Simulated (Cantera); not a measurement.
A closed system holds: 1 mol CO, 0.05 mol NH₃, at 75.0 Torr.

These are equilibrium values from Cantera (NASA tables, ideal gas, pure condensed phases), not measurements of a reactor. Candidate condensed phases: C, C₆H₆, C₇H₈, C₈H₁₈, H₂O; 136 gas species. Rates play no part. All values below are at 1798 K.

Base state: CO 0.909, H₂ 0.0680, N₂ 0.0227, H 0.000290, HCN 4.26e-5, CO₂ 3.50e-5 (mole fractions); condensed: gas only.

Task: What changes in the equilibrium state with this change: NH₃ from 0.05 to 0.22 mol?

Result: 
| species | before | after |
|---|---|---|
| CO | 0.909 | 0.694 |
| H₂ | 0.0680 | 0.229 |
| N₂ | 0.0227 | 0.0763 |
| H₂O | 9.99e-6 | 4.64e-5 |
| HCN | 4.26e-5 | 7.92e-5 |
| H | 0.000290 | 0.000533 |
| CO₂ | 3.50e-5 | 3.69e-5 |

Task: What changes in the equilibrium state with this change: CO replaced by n-butane?

Result: 
| species | before | after |
|---|---|---|
| H₂ | 0.0680 | 0.994 |
| N₂ | 0.0227 | 0.00468 |
| H | 0.000290 | 0.00111 |
| CO | 0.909 | 0 |
| CO₂ | 3.50e-5 | 0 |
| CH₄ | 6.38e-8 | 7.65e-5 |
| C(graphite), mol | 0 | 4.00 |
